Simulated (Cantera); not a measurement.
## Reactions in the system H-N-O-V

Source: NASA polynomial tables (part measured, part estimated), evaluated in Cantera. Values are per mole of reaction as written; species without (g) are pure solids or liquids, kept so even where they would boil at 1 bar. VN, VO: taken at fixed stoichiometry.

VN + 3 OH(g) + VO → 2 VO2(g) + NH3(g)

| T (K) | ΔH° (kJ) | ΔS° (J/K) | ΔG° (kJ) | log10 K |
|---|---|---|---|---|
| 300 | 19.6 | 95.4 | -9.0 | 1.57 |
| 350 | 17.1 | 87.8 | -13.6 | 2.03 |
| 550 | 8.0 | 67.1 | -28.9 | 2.74 |
| 750 | 0.0 | 54.7 | -41.0 | 2.85 |
| 950 | -7.6 | 45.7 | -51.0 | 2.80 |
| 1150 | -15.4 | 38.2 | -59.4 | 2.70 |

4 NO2(g) + 6 NH3(g) + 10 VO → 9 H2O2(g) + 10 VN

```tsv
T (K)	ΔH° (kJ)	ΔS° (J/K)	ΔG° (kJ)	log10 K
300	1058.3	-24.8	1065.7	-185.56
350	1055.8	-32.6	1067.2	-159.26
550	1048.8	-48.7	1075.5	-102.15
750	1042.4	-58.5	1086.3	-75.65
950	1033.5	-69.0	1099.0	-60.43
1150	1021.7	-80.2	1113.9	-50.59
```
